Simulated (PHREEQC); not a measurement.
Predominance of Si at 25 °C: total Si 0.0001 mol/kgw, in an inert sodium salt; pH is set by adding NaOH or an inert acid, and the ionic strength runs from 0.010 to 0.32 mol/kgw over the map. No CO2 enters from the air. The second axis is log10 of total F in mol/kgw; Si is present as Si, under 0.21 atm of O2. The run lets Quartz precipitate or redissolve, and no other solid.  Each point names the form that holds most of the Si.

Computed with PHREEQC (ion-association model, wateq4f.dat).

```
log total F | pH from 2 to 12 in steps of 0.62
    -1 | 3  3  3  3  3  3  3  1  1  1  1  1  1  2  2  2  2
 -1.42 | 3  3  3  3  3  3  1  1  1  1  1  1  1  2  2  2  2
 -1.83 | 3  3  3  3  3  1  1  1  1  1  1  1  1  2  2  2  2
 -2.25 | 3  3  3  3  1  1  1  1  1  1  1  1  1  2  2  2  2
 -2.67 | 1  1  1  1  1  1  1  1  1  1  1  1  1  2  2  2  2
 -3.08 | 1  1  1  1  1  1  1  1  1  1  1  1  1  2  2  2  2
  -3.5 | 1  1  1  1  1  1  1  1  1  1  1  1  1  2  2  2  2
 -3.92 | 1  1  1  1  1  1  1  1  1  1  1  1  1  2  2  2  2
 -4.33 | 1  1  1  1  1  1  1  1  1  1  1  1  1  2  2  2  2
 -4.75 | 1  1  1  1  1  1  1  1  1  1  1  1  1  2  2  2  2
 -5.17 | 1  1  1  1  1  1  1  1  1  1  1  1  1  2  2  2  2
 -5.58 | 1  1  1  1  1  1  1  1  1  1  1  1  1  2  2  2  2
    -6 | 1  1  1  1  1  1  1  1  1  1  1  1  1  2  2  2  2
```

Key: 1 = H4SiO4 (aq), 2 = H3SiO4-, 3 = SiF6-2.

Phases and species missing from the database can't appear, and slow reactions may keep a real system off this map. SiF6-2 is the database's only silicon fluoride.
